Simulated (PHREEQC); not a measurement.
PHREEQC input (ion-association model, phreeqc.dat):

```
SOLUTION 1
  temp 25
  units mmol/kgw
  pH 7 charge
  S(6) 23
  N(5) 84
  Al 28
END
```

Output:

```
Initial solution 1.

-----------------------------Solution composition------------------------------

	Elements           Molality       Moles

	Al                2.800e-02   2.800e-02
	N(5)              8.400e-02   8.400e-02
	S(6)              2.300e-02   2.300e-02

----------------------------Description of solution----------------------------

                                       pH  =   1.485      Charge balance
                                       pe  =   4.000
    Specific Conductance (µS/cm,  25°C)  = 18448
                        Density (g/cm³)  =   1.00306
                               Volume (L)  =   1.00514
                        Activity of water  =   0.997
                 Ionic strength (mol/kgw)  =   1.471e-01
                       Mass of water (kg)  =   1.000e+00
                 Total alkalinity (eq/kg)  =  -4.600e-02
                       Temperature (°C)  =  25.00
                  Electrical balance (eq)  =   1.706e-12
 Percent error, 100*(Cat-|An|)/(Cat+|An|)  =   0.00
                               Iterations  =  11
                                  Total H  = 1.110584e+02
                                  Total O  = 5.585022e+01

----------------------------Distribution of species----------------------------

                                               Log       Log       Log    mole V
   Species          Molality    Activity  Molality  Activity     Gamma  cm³/mol

   H+              4.044e-02   3.274e-02    -1.393    -1.485    -0.092      0.00
   OH-             4.214e-13   3.083e-13   -12.375   -12.511    -0.136     -3.62
   H2O             5.551e+01   9.972e-01     1.744    -0.001     0.000     18.07
Al            2.800e-02
   Al+3            1.501e-02   2.245e-03    -1.824    -2.649    -0.825    -40.95
   AlSO4+          1.240e-02   9.300e-03    -1.907    -2.032    -0.125     (0)
   Al(SO4)2-       5.136e-04   3.853e-04    -3.289    -3.414    -0.125     (0)
   AlHSO4+2        8.071e-05   2.700e-05    -4.093    -4.569    -0.476     (0)
   AlOH+2          1.985e-06   6.792e-07    -5.702    -6.168    -0.466    -27.01
   Al(OH)2+        2.120e-10   1.621e-10    -9.674    -9.790    -0.116     (0)
   Al(OH)3         7.033e-16   7.276e-16   -15.153   -15.138     0.015     (0)
   Al(OH)4-        5.568e-20   4.177e-20   -19.254   -19.379    -0.125     (0)
H(0)          1.467e-14
   H2              7.337e-15   7.590e-15   -14.134   -14.120     0.015     28.61
N(5)          8.400e-02
   NO3-            8.400e-02   6.058e-02    -1.076    -1.218    -0.142     29.83
O(0)          0.000e+00
   O2              0.000e+00   0.000e+00   -64.158   -64.143     0.015     30.40
S(6)          2.300e-02
   AlSO4+          1.240e-02   9.300e-03    -1.907    -2.032    -0.125     (0)
   HSO4-           5.484e-03   4.170e-03    -2.261    -2.380    -0.119     40.60
   SO4-2           4.011e-03   1.310e-03    -2.397    -2.883    -0.486     15.84
   Al(SO4)2-       5.136e-04   3.853e-04    -3.289    -3.414    -0.125     (0)
   AlHSO4+2        8.071e-05   2.700e-05    -4.093    -4.569    -0.476     (0)

------------------------------Saturation indices-------------------------------

  Phase               SI** log IAP   log K(298 K,   1 atm)

  Al(OH)3(a)       -9.00      1.80   10.80  Al(OH)3
  Gibbsite         -6.31      1.80    8.11  Al(OH)3
  H2(g)           -11.02    -14.12   -3.10  H2
  H2O(g)           -1.50     -0.00    1.50  H2O
  O2(g)           -61.25    -64.14   -2.89  O2

**For a gas, SI = log10(fugacity). Fugacity = pressure * phi / 1 atm.
  For ideal gases, phi = 1.
```

This is a speciation only: nothing precipitates in the calculation. Rows of some solids may be left out of the saturation table. The pe isn't typed and stays at its default of 4, so the indices of metals, sulfur and redox gases mean little. The printed conductance leaves out ions that have no diffusion coefficient in the database.
